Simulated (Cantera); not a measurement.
What does this Cantera script print?

```python
import numpy as np
import cantera as ct

gas_names = """
    O2 CL2
""".split()
cond_names = """
    Mg(L) MgCL2(L) MgO(s)
""".split()


# ... load() reads the species with a 1 bar reference pressure and builds the phases ...
species = {s.name: s for s in load("nasa_gas.yaml", gas_names) + load("nasa_condensed.yaml", cond_names)}
T = 1250
g = {n: (s.thermo.h(T) - T * s.thermo.s(T)) / (ct.gas_constant * T * np.log(10)) for n, s in species.items()}
valid = cond_names  # the entries whose range holds T


def stable(la, lb):
    # potentials (over RT ln 10) of the two non-metals from log10 p(O2) and log10 p(CL2) in bar
    mu = {}
    mu["O"] = (g["O2"] + la) / 2
    mu["Cl"] = (g["CL2"] + lb) / 2
    cost = {}
    for n in valid:
        c = species[n].composition
        cost[n] = (g[n] - sum(c.get(e, 0) * m for e, m in mu.items())) / c["Mg"]
    return min(cost, key=cost.get)


results = []
for lb in [0, -2.6, -5.2, -7.9, -10.5, -13.1, -15.8, -18.4, -21]:
    row = [stable(la, lb) for la in [-10, -9.5, -9, -8.5, -8, -7.5, -7, -6.5, -6, -5.5, -5, -4.5, -4, -3.5, -3, -2.5, -2, -1.5, -1, -0.5, 0]]
    results.append(row)
    print(f"{lb:6.1f}  " + " ".join(f"{valid.index(n):x}" for n in row))
print("key: " + ", ".join(f"{i:x} {n}" for i, n in enumerate(valid)))
```

Output:

```
   0.0  1 1 1 1 1 1 1 1 1 1 1 1 1 1 1 1 1 1 1 2 2
  -2.6  1 1 1 1 1 1 1 1 1 2 2 2 2 2 2 2 2 2 2 2 2
  -5.2  2 2 2 2 2 2 2 2 2 2 2 2 2 2 2 2 2 2 2 2 2
  -7.9  2 2 2 2 2 2 2 2 2 2 2 2 2 2 2 2 2 2 2 2 2
 -10.5  2 2 2 2 2 2 2 2 2 2 2 2 2 2 2 2 2 2 2 2 2
 -13.1  2 2 2 2 2 2 2 2 2 2 2 2 2 2 2 2 2 2 2 2 2
 -15.8  2 2 2 2 2 2 2 2 2 2 2 2 2 2 2 2 2 2 2 2 2
 -18.4  2 2 2 2 2 2 2 2 2 2 2 2 2 2 2 2 2 2 2 2 2
 -21.0  2 2 2 2 2 2 2 2 2 2 2 2 2 2 2 2 2 2 2 2 2
key: 0 Mg(L), 1 MgCL2(L), 2 MgO(s)
```

Standard-state values (1 bar) from the NASA 1993 polynomials, evaluated with Cantera. Not in the tables: oxide halides.
